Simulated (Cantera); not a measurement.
A closed system holds: 1 mol SiC, 0.29 mol CO₂, 590 mol N₂, held at 0.133 bar.

These are equilibrium values from Cantera (NASA tables, ideal gas, pure condensed phases), not measurements of a reactor. Candidate condensed phases: C, Si, SiC, SiO₂, Si₂N₂O, Si₃N₄; 34 gas species. Mutual solubility and eutectic melting of coexisting phases are not modelled. Equilibrium is a limit: real reactors are often held back by kinetics, nucleation or transport.

**Question.** At 1650 K, list the 3 most abundant gas species with their mole fractions, and the condensed phases.

**Answer.** N₂ 0.999, CO 0.000963, SiO 1.94e-5. Condensed: SiC(s) + Si₃N₄(s).
